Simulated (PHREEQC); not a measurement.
Part of a PHREEQC output (ion-association model, phreeqc.dat) (species under 1e-09 mol/kgw left out):

```
Initial solution 1.

-----------------------------Solution composition------------------------------

	Elements           Molality       Moles

	Na                1.600e-02   1.600e-02
	P                 8.000e-03   8.000e-03

----------------------------Description of solution----------------------------

                                       pH  =   9.311      Charge balance
                                       pe  =   4.000
    Specific Conductance (µS/cm,  25°C)  = 1382
                        Density (g/cm³)  =   0.99814
                               Volume (L)  =   1.00301
                        Activity of water  =   1.000
                 Ionic strength (mol/kgw)  =   2.372e-02
                       Mass of water (kg)  =   1.000e+00
                 Total alkalinity (eq/kg)  =   8.000e-03
                       Temperature (°C)  =  25.00
                  Electrical balance (eq)  =  -6.430e-13
 Percent error, 100*(Cat-|An|)/(Cat+|An|)  =  -0.00
                               Iterations  =   9
                                  Total H  = 1.110205e+02
                                  Total O  = 5.553824e+01

----------------------------Distribution of species----------------------------

                                               Log       Log       Log    mole V
   Species          Molality    Activity  Molality  Activity     Gamma  cm³/mol

   OH-             2.413e-05   2.070e-05    -4.617    -4.684    -0.067     -3.97
   H2O             5.551e+01   9.996e-01     1.744    -0.000     0.000     18.07
Na            1.600e-02
   Na+             1.586e-02   1.372e-02    -1.800    -1.863    -0.063     -1.30
   NaHPO4-         1.351e-04   1.173e-04    -3.869    -3.931    -0.062     35.20
P             8.000e-03
   HPO4-2          7.809e-03   4.384e-03    -2.107    -2.358    -0.251      7.17
   NaHPO4-         1.351e-04   1.173e-04    -3.869    -3.931    -0.062     35.20
   H2PO4-          3.979e-05   3.452e-05    -4.400    -4.462    -0.062     33.35
   PO4-3           1.565e-05   4.042e-06    -4.805    -5.393    -0.588    -22.22

------------------------------Saturation indices-------------------------------

  Phase               SI** log IAP   log K(298 K,   1 atm)

  H2(g)           -26.67    -29.77   -3.10  H2
  H2O(g)           -1.50     -0.00    1.50  H2O
  O2(g)           -29.94    -32.84   -2.89  O2

**For a gas, SI = log10(fugacity). Fugacity = pressure * phi / 1 atm.
  For ideal gases, phi = 1.
```

Q: What share of the P does its main species hold, and what mean charge does dissolved P carry?

A: HPO4-2 holds 98 % of the P; over all its species the charge per P is -1.98.

No solid was allowed to form. Complexes and solids missing from the database can't appear. Rows of some solids may be left out of the saturation table. The pe isn't typed and stays at its default of 4, so the indices of metals, sulfur and redox gases mean little.
